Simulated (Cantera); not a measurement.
Charge: 1 mol Si(CH3)4, 0.014 mol C3H8, a varied amount of H2, at 750 Torr.

Cantera equilibrium calculation (NASA polynomials, part measured and part estimated; ideal gas, pure solids and liquids). Candidate condensed phases: C, C6H6, C7H8, C8H18, Si, SiC; 87 gas species. Rates play no part.

Q: What condenses at these points (T in K, n(H2) in mol): (2500, 750); (2500, 210); (2000, 750); (1600, 180); (2200, 550); (1800, 470)?

A: 
```
T (K)  n(H2) in mol  condensed phases  Si condensed (%)
-----  ------------  ----------------  ----------------
2500            750          gas only               0.0
2500            210               SiC              43.1
2000            750           C + SiC              99.2
1600            180           C + SiC             100.0
2200            550           C + SiC              94.6
1800            470           C + SiC             100.0
```
